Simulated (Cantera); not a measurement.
An adiabatic, constant-volume homogeneous reactor starts with CH₄ : C₂H₆ : O₂ : N₂ = 1 : 0.065 : 4.74 : 17.8 (molar parts), at 1550 K and 2000000 Pa. Integrator tolerance rtol = 1e-08.

Cantera simulation using GRI-Mech 3.0 (53 species, 325 reactions); the numbers are that mechanism's predictions, not measurements. The pressure lies above the range GRI-Mech 3.0 was tuned for (to about 10 atm).

**Question.** What does this change do: pressure from 2000000 Pa to 440000 Pa?

**Answer.** 
```tsv
quantity	before	after
time of steepest temperature rise	25.0 µs	68.1 µs
temperature at 0.300 s	2659 K	2621 K
equilibrium temperature	2659 K	2621 K
x(CH₄) at 0.300 s	<1e-12 (gas-phase equilibrium <1e-12)	<1e-12 (gas-phase equilibrium <1e-12)
x(C₂H₆) at 0.300 s	<1e-12 (gas-phase equilibrium <1e-12)	<1e-12 (gas-phase equilibrium <1e-12)
x(O₂) at 0.300 s	0.0948 (gas-phase equilibrium 0.0948)	0.0950 (gas-phase equilibrium 0.0950)
x(O) at 0.300 s	0.00160 (gas-phase equilibrium 0.00160)	0.00290 (gas-phase equilibrium 0.00290)
x(H₂O₂) at 0.300 s	1.55e-6 (gas-phase equilibrium 1.55e-6)	6.57e-7 (gas-phase equilibrium 6.57e-7)
x(CH₂CO) at 0.300 s	<1e-12 (gas-phase equilibrium <1e-12)	<1e-12 (gas-phase equilibrium <1e-12)
x(HCO) at 0.300 s	1.65e-9 (gas-phase equilibrium 1.65e-9)	1.61e-9 (gas-phase equilibrium 1.61e-9)
```

**Question.** What does this change do: pressure from 2000000 Pa to 150000 Pa?

**Answer.** 
| quantity | before | after |
|---|---|---|
| time of steepest temperature rise | 25.0 µs | 0.139 ms |
| temperature at 0.300 s | 2659 K | 2585 K |
| equilibrium temperature | 2659 K | 2585 K |
| x(CH₄) at 0.300 s | <1e-12 (gas-phase equilibrium <1e-12) | <1e-12 (gas-phase equilibrium <1e-12) |
| x(C₂H₆) at 0.300 s | <1e-12 (gas-phase equilibrium <1e-12) | <1e-12 (gas-phase equilibrium <1e-12) |
| x(O₂) at 0.300 s | 0.0948 (gas-phase equilibrium 0.0948) | 0.0952 (gas-phase equilibrium 0.0952) |
| x(O) at 0.300 s | 0.00160 (gas-phase equilibrium 0.00160) | 0.00425 (gas-phase equilibrium 0.00425) |
| x(H₂O₂) at 0.300 s | 1.55e-6 (gas-phase equilibrium 1.55e-6) | 3.49e-7 (gas-phase equilibrium 3.49e-7) |
| x(CH₂CO) at 0.300 s | <1e-12 (gas-phase equilibrium <1e-12) | <1e-12 (gas-phase equilibrium <1e-12) |
| x(HCO) at 0.300 s | 1.65e-9 (gas-phase equilibrium 1.65e-9) | 1.42e-9 (gas-phase equilibrium 1.42e-9) |
